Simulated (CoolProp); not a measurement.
The fluid at 381.64 K and 0.28 MPa is compressed adiabatically to 1.02 MPa with isentropic efficiency 0.9. The same conditions are run with several fluids, on thermodynamics alone (safety and materials aside).

The numbers come from the reference Helmholtz-energy equation of state of each fluid (diethyl ether: Thol 2014; dry air: Lemmon 2000; c-C4F8 (RC318): Platzer 1990; carbonyl sulfide: Lemmon 2006; 1-butene: Lemmon 2005) in CoolProp. The equations of Platzer and Polt are older, rougher fits. Blends and air are pseudo-pure fits.

```json
[
 {"fluid": "diethyl ether", "work (kJ/kg)": "…", "final temperature (K)": "420.5", "final density (kg/m³)": "25.7"},
 {"fluid": "dry air", "work (kJ/kg)": "…", "final temperature (K)": "567.0", "final density (kg/m³)": "6.24"},
 {"fluid": "c-C4F8 (RC318)", "work (kJ/kg)": "22.0", "final temperature (K)": "…", "final density (kg/m³)": "67.0"},
 {"fluid": "carbonyl sulfide", "work (kJ/kg)": "83.9", "final temperature (K)": "492.7", "final density (kg/m³)": "15.3"},
 {"fluid": "1-butene", "work (kJ/kg)": "80.9", "final temperature (K)": "429.5", "final density (kg/m³)": "17.5"}
]
```

Problem. Some entries are withheld; supply them.

Solution. 
- diethyl ether, work (kJ/kg): 57.9
- dry air, work (kJ/kg): 190
- c-C4F8 (RC318), final temperature (K): 410.5
